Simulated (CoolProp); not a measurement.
A single-stage vapour-compression cycle with the fluid: evaporating at 233.15 K (dew point), condensing at 263.15 K (bubble point), superheat 10 K, subcooling 2 K, compressor efficiency 0.65, no pressure losses. The same conditions are run with several fluids, on thermodynamics alone (safety and materials aside).

Model: reference Helmholtz-energy equation of state of each fluid (CHF3 (R23): Penoncello 2003; isobutene: Lemmon 2005; ethane: Bücker 2006; n-butane: Bücker 2006; n-perfluorobutane: Gao 2022; C3F8 (R218): Lemmon 2006), in CoolProp.

```
fluid              cooling COP  pressure ratio  discharge temperature (K)  refrigerating effect (kJ/kg)  volumetric capacity (kJ/m³)
-----------------  -----------  --------------  -------------------------  ----------------------------  ---------------------------
CHF3 (R23)                4.07               ?                      309.1                           167                         4660
isobutene                 4.62            4.00                      299.4                           375                          237
ethane                       ?            2.39                      302.7                           346                         4550
n-butane                  4.63            4.14                      295.3                           371                            ?
n-perfluorobutane            ?            4.52                          ?                             ?                          167
C3F8 (R218)                  ?            3.38                          ?                          85.4                          723
```

**Question.** Some entries are withheld; supply them.

**Answer.** 
- CHF3 (R23), pressure ratio: 2.67
- ethane, cooling COP: 4.13
- n-butane, volumetric capacity (kJ/m³): 181
- n-perfluorobutane, cooling COP: 4.37
- n-perfluorobutane, discharge temperature (K): 268.9
- n-perfluorobutane, refrigerating effect (kJ/kg): 87.2
- C3F8 (R218), cooling COP: 4.36
- C3F8 (R218), discharge temperature (K): 273.7
